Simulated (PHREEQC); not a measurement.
PHREEQC input (ion-association model, phreeqc.dat):

```
SOLUTION 1
  temp 25
  units mmol/kgw
  pH 7 charge
  F 39
  N(-3) 14
  C(4) 1 CO2(g) -3.4
END
```

Output (species under 1e-10 mol/kgw left out):

```
Initial solution 1.

-----------------------------Solution composition------------------------------

	Elements           Molality       Moles

	C(4)              1.350e-05   1.350e-05  Equilibrium with CO2(g)
	F                 3.900e-02   3.900e-02
	N(-3)             1.400e-02   1.400e-02

----------------------------Description of solution----------------------------

                                       pH  =   2.918      Charge balance
                                       pe  =   4.000
    Specific Conductance (µS/cm,  25°C)  = 2098
                        Density (g/cm³)  =   0.99752
                               Volume (L)  =   1.00351
                        Activity of water  =   0.999
                 Ionic strength (mol/kgw)  =   1.534e-02
                       Mass of water (kg)  =   1.000e+00
                 Total alkalinity (eq/kg)  =  -2.500e-02
                       Total CO2 (mol/kg)  =   1.350e-05
                       Temperature (°C)  =  25.00
                  Electrical balance (eq)  =   2.230e-14
 Percent error, 100*(Cat-|An|)/(Cat+|An|)  =   0.00
                               Iterations  =   8
                                  Total H  = 1.110934e+02
                                  Total O  = 5.550624e+01

----------------------------Distribution of species----------------------------

                                               Log       Log       Log    mole V
   Species          Molality    Activity  Molality  Activity     Gamma  cm³/mol

   H+              1.343e-03   1.207e-03    -2.872    -2.918    -0.046      0.00
   H2O             5.551e+01   9.991e-01     1.744    -0.000     0.000     18.07
C(4)          1.350e-05
   CO2             1.350e-05   1.355e-05    -4.870    -4.868     0.002     34.43
   HCO3-           5.618e-09   4.986e-09    -8.250    -8.302    -0.052     24.80
F             3.900e-02
   HF              2.244e-02   2.252e-02    -1.649    -1.647     0.002     12.50
   F-              1.413e-02   1.244e-02    -1.850    -1.905    -0.055     -1.23
   HF2-            1.217e-03   1.075e-03    -2.915    -2.969    -0.054     22.15
N(-3)         1.400e-02
   NH4+            1.400e-02   1.227e-02    -1.854    -1.911    -0.057     18.04
   NH3             5.770e-09   5.791e-09    -8.239    -8.237     0.002     24.42

------------------------------Saturation indices-------------------------------

  Phase               SI** log IAP   log K(298 K,   1 atm)

  CO2(g)           -3.40     -4.87   -1.47  CO2	 Pressure   0.0 atm, phi 1.000
  H2(g)           -13.89    -16.99   -3.10  H2
  H2O(g)           -1.50     -0.00    1.50  H2O
  NH3(g)          -10.03     -8.24    1.80  NH3
  O2(g)           -55.52    -58.41   -2.89  O2

**For a gas, SI = log10(fugacity). Fugacity = pressure * phi / 1 atm.
  For ideal gases, phi = 1.
```

This is a speciation only: nothing precipitates in the calculation. Rows of some solids may be left out of the saturation table. The pe isn't typed and stays at its default of 4, so the indices of metals, sulfur and redox gases mean little. The printed conductance leaves out ions that have no diffusion coefficient in the database.
